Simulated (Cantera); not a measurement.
Charge: 1 mol c-C4F8, held at 927 °C and 4.00 mbar.

Cantera equilibrium calculation (NASA polynomials, part measured and part estimated; ideal gas, pure solids and liquids). Candidate condensed phases: C; 13 gas species. The feed counts by its element totals alone. Gases not in the tables: C2F6 and larger saturated fluorocarbons. Rates play no part.

Base state: CF4 1.000 (mole fractions); condensed: C(graphite).

What changes in the equilibrium state with this change: temperature from 927 °C to 2252 °C?


```csv
species,before,after
F,2.18e-7,0.753
CF2,2.44e-6,0.217
CF,<1e-9,0.0265
CF4,1.000,0.00163
C3,<1e-9,0.000183
C,<1e-9,5.85e-5
C2F2,<1e-9,2.46e-5
C2,<1e-9,1.69e-5
CF3,1.31e-6,0.00153
"C(graphite), mol",2.00,2.38
```

What changes in the equilibrium state with this change: c-C4F8 replaced by CF4?


```csv
species,before,after
CF4,1.000,1.000
"C(graphite), mol",2.00,0
```
